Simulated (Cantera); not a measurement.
A closed system holds: 1 mol acetone, 0.028 mol O₂, 28 mol H₂, held at 2652 °C and 29000 Pa.

Cantera equilibrium calculation (NASA polynomials, part measured and part estimated; ideal gas, pure solids and liquids). Candidate condensed phases: C, C₆H₆, C₇H₈, C₈H₁₈, H₂O; 110 gas species. The feed counts by its element totals alone. Kinetics and transport are ignored.

Base state: H₂ 0.744, H 0.200, CO 0.0296, C₂H₂ (acetylene) 0.0249, C₂H 0.00103, C₄H₂ 0.000348, C₃ 0.000262, C 6.90e-5 (mole fractions); condensed: gas only.

What changes in the equilibrium state with this change: acetone replaced by n-butane?


```csv
species,before,after
H₂,0.744,0.756
H,0.200,0.201
C₂H₂ (acetylene),0.0249,0.0376
CO,0.0296,0.00152
C₆H₂,5.16e-6,1.72e-5
C₄H₂,0.000348,0.000781
"C(graphite), mol",0,0.868
```
